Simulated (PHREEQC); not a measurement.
PHREEQC input (ion-association model, wateq4f.dat):

```
SOLUTION 1
  temp 25
  units mol/kgw
  pH 7 charge
  S(6) 0.0253
  Ca 0.0013
  Na 0.048
  Si 5.1e-08
END
```

Output (species under 1e-10 mol/kgw left out):

```
Initial solution 1.

-----------------------------Solution composition------------------------------

	Elements           Molality       Moles

	Ca                1.300e-03   1.300e-03
	Na                4.800e-02   4.800e-02
	S(6)              2.530e-02   2.530e-02
	Si                5.100e-08   5.100e-08

----------------------------Description of solution----------------------------

                                       pH  =   7.131      Charge balance
                                       pe  =   4.000
                        Activity of water  =   0.999
                 Ionic strength (mol/kgw)  =   7.060e-02
                       Mass of water (kg)  =   1.000e+00
                 Total alkalinity (eq/kg)  =   1.332e-17
                       Temperature (°C)  =  25.00
                  Electrical balance (eq)  =   0.000e+00
 Percent error, 100*(Cat-|An|)/(Cat+|An|)  =   0.00
                               Iterations  =   5
                                  Total H  = 1.110124e+02
                                  Total O  = 5.560742e+01

----------------------------Distribution of species----------------------------

                                               Log       Log       Log    mole V
   Species          Molality    Activity  Molality  Activity     Gamma  cm³/mol

   OH-             1.719e-07   1.353e-07    -6.765    -6.869    -0.104     (0)
   H+              8.799e-08   7.388e-08    -7.056    -7.131    -0.076      0.00
   H2O             5.551e+01   9.988e-01     1.744    -0.001     0.000     18.07
Ca            1.300e-03
   Ca+2            7.240e-04   3.119e-04    -3.140    -3.506    -0.366     (0)
   CaSO4           5.760e-04   5.854e-04    -3.240    -3.233     0.007     (0)
   CaOH+           8.588e-10   6.997e-10    -9.066    -9.155    -0.089     (0)
   CaHSO4+         3.163e-10   2.534e-10    -9.500    -9.596    -0.096     (0)
Na            4.800e-02
   Na+             4.585e-02   3.683e-02    -1.339    -1.434    -0.095     (0)
   NaSO4-          2.147e-03   1.737e-03    -2.668    -2.760    -0.092     (0)
S(6)          2.530e-02
   SO4-2           2.258e-02   9.407e-03    -1.646    -2.027    -0.380     (0)
   NaSO4-          2.147e-03   1.737e-03    -2.668    -2.760    -0.092     (0)
   CaSO4           5.760e-04   5.854e-04    -3.240    -3.233     0.007     (0)
   HSO4-           8.455e-08   6.758e-08    -7.073    -7.170    -0.097     (0)
   CaHSO4+         3.163e-10   2.534e-10    -9.500    -9.596    -0.096     (0)
Si            5.100e-08
   H4SiO4          5.087e-08   5.170e-08    -7.294    -7.286     0.007     (0)
   H3SiO4-         1.300e-10   1.032e-10    -9.886    -9.986    -0.100     (0)

------------------------------Saturation indices-------------------------------

  Phase               SI** log IAP   log K(298 K,   1 atm)

  Chalcedony       -3.73     -7.29   -3.55  SiO2
  Cristobalite     -3.70     -7.29   -3.59  SiO2
  Gypsum           -0.95     -5.53   -4.58  CaSO4:2H2O
  H2(g)           -22.26    -25.41   -3.15  H2
  H2O(g)           -1.51     -0.00    1.51  H2O
  Mirabilite       -3.79     -4.90   -1.11  Na2SO4:10H2O
  O2(g)           -38.66    -41.56   -2.89  O2
  Portlandite     -12.04     10.76   22.80  Ca(OH)2
  Quartz           -3.31     -7.29   -3.98  SiO2
  Silicagel        -4.27     -7.29   -3.02  SiO2
  SiO2(a)          -4.57     -7.29   -2.71  SiO2
  Thenardite       -4.72     -4.89   -0.18  Na2SO4

**For a gas, SI = log10(fugacity). Fugacity = pressure * phi / 1 atm.
  For ideal gases, phi = 1.
```

No solid was allowed to form. Rows of some solids may be left out of the saturation table. The pe isn't typed and stays at its default of 4, so the indices of metals, sulfur and redox gases mean little.
